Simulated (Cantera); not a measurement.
**Stirred combustor or abatement burner**

A perfectly stirred reactor is fed with 8.26 % C2H6, 19.3 % O2, 72.5 % N2, equivalence ratio 1.5, at 10.0 bar; it is adiabatic with a 375 K inlet, and is followed from long to short residence time, starting on the burning branch (τ in s: 0.36, 0.12, 0.041, 0.014, 0.0047, 0.0016, 0.00054, 0.00018, 6.1e-05).

Computed with Cantera and GRI-Mech 3.0 (53 species, 325 reactions).

| τ (s) | T (K) | x C2H6 | x O2 | x O | x H | x CO2 |
|---|---|---|---|---|---|---|
| 0.36 | 2016 | 1.65e-7 | 1.77e-5 | 7.51e-8 | 0.000167 | 0.0457 |
| 0.12 | 2018 | 5.42e-7 | 5.08e-5 | 1.05e-7 | 0.000173 | 0.0462 |
| 0.041 | 2022 | 1.71e-6 | 0.000139 | 1.79e-7 | 0.000184 | 0.0470 |
| 0.014 | 2027 | 5.10e-6 | 0.000363 | 3.66e-7 | 0.000202 | 0.0484 |
| 0.0047 | 2028 | 1.45e-5 | 0.000912 | 8.48e-7 | 0.000233 | 0.0496 |
| 0.0016 | 2019 | 3.95e-5 | 0.00211 | 2.07e-6 | 0.000285 | 0.0499 |
| 0.00054 | 1992 | 0.000109 | 0.00458 | 5.28e-6 | 0.000371 | 0.0481 |
| 0.00018 | 1925 | 0.000347 | 0.0104 | 1.35e-5 | 0.000458 | 0.0426 |
| 6.1e-5 | 375 | 0.0826 | 0.193 | <1e-12 | <1e-12 | <1e-12 |
x: mole fraction; the columns are a selection and need not sum to one.
